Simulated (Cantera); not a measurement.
A perfectly stirred reactor is fed with 4.32 % C2H6, 20.2 % O2, 75.5 % N2, equivalence ratio 0.75, at 1.00 bar; it is adiabatic with a 450 K inlet, and is followed from long to short residence time, starting on the burning branch (τ in s: 0.038, 0.016, 0.0065, 0.0027, 0.0011, 0.00046, 0.00019, 7.8e-05, 3.2e-05, 1.3e-05).

Computed with Cantera and GRI-Mech 3.0 (53 species, 325 reactions).

**Question.** Predict: blow-out, bracketed by the residence times tried; x(C2H6) at τ = 38.0 ms; x(O2) at τ = 38.0 ms; x(CO) at τ = 38.0 ms; x(HCN) at τ = 38.0 ms; x(C2H4) at τ = 38.0 ms; x(C2H6) at τ = 0.460 ms; x(O2) at τ = 0.460 ms; x(CO) at τ = 0.460 ms; x(HCN) at τ = 0.460 ms; x(C2H4) at τ = 0.460 ms.

**Answer.** 
```json
{
  "blow_out_bracketed_by_the_residence_times_tried": "burning at 0.190 ms, out at 78.0 µs",
  "x(C2H6) at τ = 38.0 ms": "9.42e-7",
  "x(O2) at τ = 38.0 ms": "0.0496",
  "x(CO) at τ = 38.0 ms": "0.00240",
  "x(HCN) at τ = 38.0 ms": "4.53e-8",
  "x(C2H4) at τ = 38.0 ms": "2.47e-6",
  "x(C2H6) at τ = 0.460 ms": "3.42e-5",
  "x(O2) at τ = 0.460 ms": "0.0565",
  "x(CO) at τ = 0.460 ms": "0.0164",
  "x(HCN) at τ = 0.460 ms": "1.81e-7",
  "x(C2H4) at τ = 0.460 ms": "2.27e-5"
}
```
